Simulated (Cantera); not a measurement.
Cantera run:

```python
import numpy as np
import cantera as ct

gas_names = [...]  # 151 gases of nasa_gas.yaml made of C, H, N, O, Si
cond_names = """
    C(gr) C6H6(L) C7H8(L) C8H18(L),n-octa H2O(s) H2O(L) Si(cr) Si(L) SiC(b) SiO2(Lqz) SiO2(hqz) SiO2(L)
    Si2N2O(s) Si3N4(a)
""".split()


# ... load() reads the species with a 1 bar reference pressure and builds the phases ...
atoms = {
    'Si': {'Si': 1},
    'NH3': {'N': 1, 'H': 3},
    'CO': {'C': 1, 'O': 1},
}
top_T = {'C(gr)': 4500, 'SiC(b)': 3050, 'Si2N2O(s)': 2100, 'Si3N4(a)': 2400}  # K; cautious upper limits of use, not melting points


# ... equilibrate(T, P, feed) seeds the gas with the atoms and calls Mixture.equilibrate('TP', solver="vcs", rtol=1e-11, max_steps=5000) ...
results = []
feed = {'Si': 1, 'NH3': 1.2, 'CO': 15}  # mol
P = 10000  # Pa
for T in [600, 750, 900, 1050, 1200, 1350, 1500, 1650, 1800, 1950]:
    mix = equilibrate(T, P, feed)
    results.append((T, P, feed, dict(zip(mix.species_names, mix.species_moles))))
    x = sorted(zip(gas.X, gas.species_names), reverse=True)
    print(f"T = {T:g} K  P = {P:g} Pa  gas = {mix.phase_moles(0):.4g} mol")
    print("   x: " + "  ".join(f"{s} {v:.3e}" for v, s in x if v > 1e-05))
    print("   condensed (mol): " + ("  ".join(f"{mix.phase(i).name} {mix.phase_moles(i):.4g}"
          for i in range(1, mix.n_phases) if mix.phase_moles(i) > 1e-12) or "none"))
```

It prints:

```
T = 600 K  P = 10000 Pa  gas = 8.119 mol
   x: CO2 7.071e-01  H2O 1.835e-01  N2 7.390e-02  H2 2.570e-02  CH4 6.233e-03  CO 3.503e-03
   condensed (mol): C(gr) 9.18  SiO2(Lqz) 1
T = 750 K  P = 10000 Pa  gas = 8.917 mol
   x: CO2 6.278e-01  CO 1.062e-01  H2 9.946e-02  H2O 9.607e-02  N2 6.729e-02  CH4 3.160e-03
   condensed (mol): C(gr) 8.427  SiO2(Lqz) 1
T = 900 K  P = 10000 Pa  gas = 12.59 mol
   x: CO 6.053e-01  CO2 2.046e-01  H2 1.238e-01  N2 4.766e-02  H2O 1.819e-02  CH4 4.785e-04
   condensed (mol): C(gr) 4.798  SiO2(hqz) 1
T = 1050 K  P = 10000 Pa  gas = 15.15 mol
   x: CO 8.270e-01  H2 1.169e-01  N2 3.960e-02  CO2 1.462e-02  H2O 1.755e-03  CH4 7.823e-05
   condensed (mol): C(gr) 2.247  SiO2(hqz) 1
T = 1200 K  P = 10000 Pa  gas = 15.38 mol
   x: CO 8.426e-01  H2 1.168e-01  N2 3.902e-02  CO2 1.342e-03  H2O 2.553e-04  CH4 2.154e-05
   condensed (mol): C(gr) 2.024  SiO2(hqz) 1
T = 1350 K  P = 10000 Pa  gas = 15.4 mol
   x: CO 8.439e-01  H2 1.168e-01  N2 3.896e-02  CO2 2.077e-04  H2O 5.649e-05  HCN 2.198e-05
   condensed (mol): C(gr) 2.004  SiO2(hqz) 1
T = 1500 K  P = 10000 Pa  gas = 15.4 mol
   x: CO 8.440e-01  H2 1.168e-01  N2 3.892e-02  SiO 1.183e-04  HCN 7.127e-05  CO2 4.728e-05  H 1.902e-05  H2O 1.693e-05
   condensed (mol): C(gr) 1.998  SiO2(hqz) 0.9982
T = 1650 K  P = 10000 Pa  gas = 16.85 mol
   x: CO 8.686e-01  H2 1.067e-01  N2 1.921e-02  SiO 5.194e-03  HCN 9.522e-05  H 9.385e-05  CO2 1.986e-05
   condensed (mol): SiC(b) 0.3616  Si2N2O(s) 0.2754
T = 1800 K  P = 10000 Pa  gas = 17.4 mol
   x: CO 8.331e-01  H2 1.032e-01  N2 3.440e-02  SiO 2.880e-02  H 3.637e-04  HCN 1.466e-04  CO2 1.292e-05
   condensed (mol): SiC(b) 0.4988
T = 1950 K  P = 10000 Pa  gas = 17.41 mol
   x: CO 8.326e-01  H2 1.026e-01  N2 3.428e-02  SiO 2.890e-02  H 1.161e-03  HCN 3.488e-04  Si 2.213e-05  HNC 1.806e-05  C2H2,acetylene 1.336e-05
   condensed (mol): SiC(b) 0.4964
```

Equilibrium computed with Cantera from the NASA thermochemical tables; the gas is ideal and each condensed phase is pure. Mutual solubility and eutectic melting of coexisting phases are not modelled. The tables hold silica as quartz up to 1696 K and as liquid above; real silica turns to tridymite and cristobalite and melts near 1996 K.
